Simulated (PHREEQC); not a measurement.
PHREEQC input (ion-association model, phreeqc.dat):

```
SOLUTION 1
  temp 20
  units mmol/kgw
  pH 7 charge
  Cl 1.2
  S(6) 0.15
  Mn(2) 0.15
END
```

Output (species under 1e-12 mol/kgw left out):

```
Initial solution 1.

-----------------------------Solution composition------------------------------

	Elements           Molality       Moles

	Cl                1.200e-03   1.200e-03
	Mn(2)             1.500e-04   1.500e-04
	S(6)              1.500e-04   1.500e-04

----------------------------Description of solution----------------------------

                                       pH  =   2.944      Charge balance
                                       pe  =   4.000
    Specific Conductance (µS/cm,  20°C)  = 467
                        Density (g/cm³)  =   0.99825
                               Volume (L)  =   1.00182
                        Activity of water  =   1.000
                 Ionic strength (mol/kgw)  =   1.766e-03
                       Mass of water (kg)  =   1.000e+00
                 Total alkalinity (eq/kg)  =  -1.200e-03
                       Temperature (°C)  =  20.00
                  Electrical balance (eq)  =  -1.409e-18
 Percent error, 100*(Cat-|An|)/(Cat+|An|)  =  -0.00
                               Iterations  =   6
                                  Total H  = 1.110136e+02
                                  Total O  = 5.550682e+01

----------------------------Distribution of species----------------------------

                                               Log       Log       Log    mole V
   Species          Molality    Activity  Molality  Activity     Gamma  cm³/mol

   H+              1.188e-03   1.138e-03    -2.925    -2.944    -0.019      0.00
   OH-             6.305e-12   6.017e-12   -11.200   -11.221    -0.020     -4.32
   H2O             5.551e+01   1.000e+00     1.744    -0.000     0.000     18.05
Cl            1.200e-03
   Cl-             1.199e-03   1.145e-03    -2.921    -2.941    -0.020     17.92
   MnCl+           5.996e-07   5.728e-07    -6.222    -6.242    -0.020     -4.43
   MnCl2           2.861e-10   2.863e-10    -9.543    -9.543     0.000     92.48
Mn(2)         1.500e-04
   Mn+2            1.472e-04   1.228e-04    -3.832    -3.911    -0.079    -20.88
   MnSO4           2.243e-06   2.244e-06    -5.649    -5.649     0.000     24.92
   MnCl+           5.996e-07   5.728e-07    -6.222    -6.242    -0.020     -4.43
   MnCl2           2.861e-10   2.863e-10    -9.543    -9.543     0.000     92.48
   MnOH+           1.919e-12   1.833e-12   -11.717   -11.737    -0.020     (0)
S(6)          1.500e-04
   SO4-2           1.360e-04   1.132e-04    -3.867    -3.946    -0.080     13.83
   HSO4-           1.178e-05   1.125e-05    -4.929    -4.949    -0.020     39.92
   MnSO4           2.243e-06   2.244e-06    -5.649    -5.649     0.000     24.92

------------------------------Saturation indices-------------------------------

  Phase               SI** log IAP   log K(293 K,   1 atm)

  H2(g)           -13.93    -17.02   -3.09  H2
  H2O(g)           -1.63     -0.00    1.63  H2O
  Hausmannite     -42.47     19.82   62.29  Mn3O4
  Manganite       -16.42      8.92   25.34  MnOOH
  O2(g)           -57.13    -59.99   -2.85  O2
  Pyrochroite     -13.22      1.98   15.20  Mn(OH)2
  Pyrolusite      -26.33     15.87   42.19  MnO2:H2O

**For a gas, SI = log10(fugacity). Fugacity = pressure * phi / 1 atm.
  For ideal gases, phi = 1.
```

Precipitation was switched off in this run. Rows of some solids may be left out of the saturation table. The pe isn't typed and stays at its default of 4, so the indices of metals, sulfur and redox gases mean little.
